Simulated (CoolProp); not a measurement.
The fluid at 298.15 K and 9.05 MPa is throttled through a valve to 1.74 MPa with no heat exchange. The same conditions are run with several fluids, on thermodynamics alone (safety and materials aside).

Computed with CoolProp (reference Helmholtz-energy equation of state of each fluid (c-C4F8 (RC318): Platzer 1990; R123: Younglove 1994; isobutene: Lemmon 2005; R1234yf: Lemmon 2022; R13: Platzer 1990)). The equations of Platzer and Polt are older, rougher fits.

| fluid | temperature change (K) | final phase | final density (kg/m³) |
|---|---|---|---|
| c-C4F8 (RC318) | ___ | liquid | 1500 |
| R123 | ___ | liquid | ___ |
| isobutene | +2.2 | liquid | 588 |
| R1234yf | ___ | liquid | ___ |
| R13 | -29.8 | two-phase, vapour fraction 0.322 | 296 |

### Question
What belongs in the gaps?

### Answer

- c-C4F8 (RC318), temperature change (K): +1.3
- R123, temperature change (K): +2.5
- R123, final density (kg/m³): 1460
- R1234yf, temperature change (K): +0.7
- R1234yf, final density (kg/m³): 1100
